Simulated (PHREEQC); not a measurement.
0.049 mol of Quartz (SiO2) reacts with 1 kg of water holding 0.00098 mol/kgw KCl at 60 °C by the database's rate law, with 5.9 m² per mol, salt factor 1. O2 is buffered at 0.21 atm. No CO2 enters from the air. Precipitation was switched off in this run.

Base run: PHREEQC, ion-association model, phreeqc.dat. Each further column changes one thing. The table gives dissolved Si (mol/kgw).

| time (s) | base | surface area ten times larger | temperature from 60 to 75 °C |
|---|---|---|---|
| 500000 | 1.33e-7 | 1.33e-6 | 5.39e-7 |
| 1260000 | 3.35e-7 | … | 1.36e-6 |
| 5000000 | 1.33e-6 | 1.30e-5 | 5.36e-6 |
| 1.99e7 | 5.25e-6 | 4.86e-5 | 2.10e-5 |
| 5.00e7 | 1.30e-5 | 0.000108 | 5.08e-5 |
| 1.26e8 | 3.17e-5 | … | … |
| 5.00e8 | 0.000108 | … | 0.000313 |

Question: Complete the blanks.

Answer: 
- 1260000, surface area ten times larger: 3.33e-6
- 1.26e8, surface area ten times larger: 0.000203
- 1.26e8, temperature from 60 to 75 °C: 0.000117
- 5.00e8, surface area ten times larger: 0.000299

At this temperature some constants are extrapolated from 25 °C, and those without enthalpy data are left unchanged.
